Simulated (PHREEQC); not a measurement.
NH3 is added in steps, without added water, to 1 kg of water holding 0.025 mol/kgw HF, 0.00035 mol/kgw (NH4)2SiF6 and 0.0041 mol/kgw H2SO4, at 93 °C. Oxygen is held at 0.21 atm. No CO2 enters from the air. Solids allowed: Quartz. Others were left out.

Base run: PHREEQC, ion-association model, wateq4f.dat. Each further column changes one thing. The table gives pH.

```json
[
 {"NH3 added (mol)": "0", "base": "2.26", "H2SO4 from 0.0041 to 0.041 mol/kgw": "1.43", "diluted 100-fold with water": "3.71", "diluted 2-fold with water": "2.51", "no solid may form": "2.26"},
 {"NH3 added (mol)": "0.01215", "base": "3.14", "H2SO4 from 0.0041 to 0.041 mol/kgw": "1.56", "diluted 100-fold with water": "8.83", "diluted 2-fold with water": "___", "no solid may form": "3.14"},
 {"NH3 added (mol)": "0.02227", "base": "3.83", "H2SO4 from 0.0041 to 0.041 mol/kgw": "1.68", "diluted 100-fold with water": "9.01", "diluted 2-fold with water": "7.08", "no solid may form": "3.83"},
 {"NH3 added (mol)": "0.03442", "base": "5.52", "H2SO4 from 0.0041 to 0.041 mol/kgw": "1.87", "diluted 100-fold with water": "___", "diluted 2-fold with water": "7.62", "no solid may form": "5.52"},
 {"NH3 added (mol)": "0.04657", "base": "7.19", "H2SO4 from 0.0041 to 0.041 mol/kgw": "___", "diluted 100-fold with water": "9.21", "diluted 2-fold with water": "7.85", "no solid may form": "7.19"},
 {"NH3 added (mol)": "0.05872", "base": "7.49", "H2SO4 from 0.0041 to 0.041 mol/kgw": "2.38", "diluted 100-fold with water": "9.27", "diluted 2-fold with water": "8.00", "no solid may form": "7.49"},
 {"NH3 added (mol)": "0.06885", "base": "7.65", "H2SO4 from 0.0041 to 0.041 mol/kgw": "2.65", "diluted 100-fold with water": "9.31", "diluted 2-fold with water": "8.10", "no solid may form": "7.65"},
 {"NH3 added (mol)": "0.081", "base": "7.78", "H2SO4 from 0.0041 to 0.041 mol/kgw": "3.08", "diluted 100-fold with water": "___", "diluted 2-fold with water": "8.19", "no solid may form": "7.78"}
]
```

Q: Complete the blanks.

A: 
- 0.01215, diluted 2-fold with water: 3.96
- 0.03442, diluted 100-fold with water: 9.13
- 0.04657, H2SO4 from 0.0041 to 0.041 mol/kgw: 2.10
- 0.081, diluted 100-fold with water: 9.35

Away from 25 °C the constants follow the database's enthalpies or fits; those with neither stay at their 25 °C values. SiF6-2 is the database's only silicon fluoride.
